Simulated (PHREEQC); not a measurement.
PHREEQC input (ion-association model, phreeqc.dat):

```
SOLUTION 1
  temp 20
  units mol/kgw
  pH 7 charge
  N(5) 0.025
  Cl 0.165
  Al 0.055
  Br 1.04
  Mg 0.52
  C(4) 1 CO2(g) 0
END
```

Output (species under 1e-08 mol/kgw left out):

```
Initial solution 1.

-----------------------------Solution composition------------------------------

	Elements           Molality       Moles

	Al                5.500e-02   5.500e-02
	Br                1.040e+00   1.040e+00
	C(4)              2.509e-02   2.509e-02  Equilibrium with CO2(g)
	Cl                1.650e-01   1.650e-01
	Mg                5.200e-01   5.200e-01
	N(5)              2.500e-02   2.500e-02

----------------------------Description of solution----------------------------

                                       pH  =   1.740      Charge balance
                                       pe  =   4.000
    Specific Conductance (µS/cm,  20°C)  = 64458
                        Density (g/cm³)  =   1.08342
                               Volume (L)  =   1.02061
                        Activity of water  =   0.968
                 Ionic strength (mol/kgw)  =   1.915e+00
                       Mass of water (kg)  =   1.000e+00
                 Total alkalinity (eq/kg)  =  -2.500e-02
                       Total CO2 (mol/kg)  =   2.509e-02
                       Temperature (°C)  =  20.00
                  Electrical balance (eq)  =   1.332e-09
 Percent error, 100*(Cat-|An|)/(Cat+|An|)  =   0.00
                               Iterations  =  11
                                  Total H  = 1.110375e+02
                                  Total O  = 5.563141e+01

----------------------------Distribution of species----------------------------

                                               Log       Log       Log    mole V
   Species          Molality    Activity  Molality  Activity     Gamma  cm³/mol

   H+              2.501e-02   1.821e-02    -1.602    -1.740    -0.138      0.00
   H2O             5.551e+01   9.685e-01     1.744    -0.014     0.000     18.05
Al            5.500e-02
   Al+3            5.499e-02   3.167e-03    -1.260    -2.499    -1.240    -39.28
   AlOH+2          7.805e-06   1.204e-06    -5.108    -5.919    -0.812    -26.24
Br            1.040e+00
   Br-             1.040e+00   5.254e-01     0.017    -0.279    -0.297     25.35
C(4)          2.509e-02
   CO2             2.505e-02   3.894e-02    -1.601    -1.410     0.191     34.19
   (CO2)2          1.511e-05   2.348e-05    -4.821    -4.629     0.191     68.37
   MgHCO3+         3.470e-06   1.957e-06    -5.460    -5.708    -0.249      5.74
   HCO3-           1.371e-06   8.593e-07    -5.863    -6.066    -0.203     30.18
Cl            1.650e-01
   Cl-             1.650e-01   9.673e-02    -0.783    -1.014    -0.232     19.08
Mg            5.200e-01
   Mg+2            5.200e-01   1.985e-01    -0.284    -0.702    -0.418    -19.54
   MgHCO3+         3.470e-06   1.957e-06    -5.460    -5.708    -0.249      5.74
N(5)          2.500e-02
   NO3-            2.500e-02   1.263e-02    -1.602    -1.899    -0.297     30.48

------------------------------Saturation indices-------------------------------

  Phase               SI** log IAP   log K(293 K,   1 atm)

  Al(OH)3(a)       -8.45      2.68   11.13  Al(OH)3
  CO2(g)           -0.00     -1.41   -1.41  CO2	 Pressure   1.0 atm, phi 0.994
  Gibbsite         -5.72      2.68    8.40  Al(OH)3
  H2(g)           -11.52    -14.61   -3.09  H2
  H2O(g)           -1.65     -0.01    1.63  H2O
  O2(g)           -61.98    -64.83   -2.85  O2

**For a gas, SI = log10(fugacity). Fugacity = pressure * phi / 1 atm.
  For ideal gases, phi = 1.
```

Precipitation was switched off in this run. Ionic strength above about 0.7 mol/kgw puts this run outside the model's range. Species that the database lacks are ignored. Rows of some solids may be left out of the saturation table. The pe isn't typed and stays at its default of 4, so the indices of metals, sulfur and redox gases mean little.
